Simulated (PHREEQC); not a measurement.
**Buffer: speciation**

Consider water at 25 °C with 0.11 mmol/kgw NaHCO3, 11 mmol/kgw Na2HPO4 and 18 mmol/kgw KCl. Closed to the air; pH follows from the charge balance.

Equilibrium calculation in PHREEQC: ion-association model, phreeqc.dat.

```json
{
 "pH": "9.21",
 "ionic_strength": "0.0504 mol/kgw",
 "specific_conductance": "4130 µS/cm",
 "density": "0.999 g/cm³",
 "total_alkalinity": "11.1 meq/kg"
}
```

```csv
species,molality,activity,log γ
Na+,0.0219,0.0181,-0.084
Cl-,0.0180,0.0146,-0.089
K+,0.0178,0.0145,-0.090
HPO4-2,0.0106,0.00488,-0.335
NaHPO4-,0.000208,0.000172,-0.082
KHPO4-,0.000167,0.000138,-0.082
HCO3-,9.40e-5,7.78e-5,-0.082
H2PO4-,5.80e-5,4.80e-5,-0.082
PO4-3,2.25e-5,3.60e-6,-0.796
OH-,2.04e-5,1.66e-5,-0.091
CO3-2,1.27e-5,5.98e-6,-0.327
NaCO3-,2.45e-6,2.01e-6,-0.086
NaHCO3,7.81e-7,7.90e-7,0.005
CO2,1.06e-7,1.07e-7,0.005
```

No solid was allowed to form. Complexes and solids missing from the database can't appear.
